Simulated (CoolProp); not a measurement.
A single-stage vapour-compression cycle with the fluid: evaporating at 230.15 K (dew point), condensing at 261.15 K (bubble point), superheat 2 K, subcooling 5 K, compressor efficiency 0.8, no pressure losses. The same conditions are run with several fluids, on thermodynamics alone (safety and materials aside).

Model: reference Helmholtz-energy equation of state of each fluid (R142b: Lemmon 2006; R115: Lemmon 2016; propane: Lemmon 2009; C3F8 (R218): Lemmon 2006; R22: Kamei 1995; CHF3 (R23): Penoncello 2003), in CoolProp.

Question: Rank R142b, R115, propane, C3F8 (R218), R22, CHF3 (R23) by cooling COP, highest first.

Answer: R142b (5.52), propane (5.46), R22 (5.41), R115 (5.33), C3F8 (R218) (5.18), CHF3 (R23) (5.01)

```json
[
 {"fluid": "R142b", "pressure ratio": "4.46", "discharge temperature (K)": "284.6", "refrigerating effect (kJ/kg)": "212", "volumetric capacity (kJ/m³)": "226"},
 {"fluid": "R115", "pressure ratio": "3.47", "discharge temperature (K)": "266.2", "refrigerating effect (kJ/kg)": "103", "volumetric capacity (kJ/m³)": "731"},
 {"fluid": "propane", "pressure ratio": "3.32", "discharge temperature (K)": "281.6", "refrigerating effect (kJ/kg)": "369", "volumetric capacity (kJ/m³)": "852"},
 {"fluid": "C3F8 (R218)", "pressure ratio": "3.63", "discharge temperature (K)": "261.1", "refrigerating effect (kJ/kg)": "83.0", "volumetric capacity (kJ/m³)": "640"},
 {"fluid": "R22", "pressure ratio": "3.62", "discharge temperature (K)": "298.7", "refrigerating effect (kJ/kg)": "207", "volumetric capacity (kJ/m³)": "877"},
 {"fluid": "CHF3 (R23)", "pressure ratio": "2.82", "discharge temperature (K)": "291.0", "refrigerating effect (kJ/kg)": "167", "volumetric capacity (kJ/m³)": "4410"}
]
```

The compression ends wet for: C3F8 (R218).
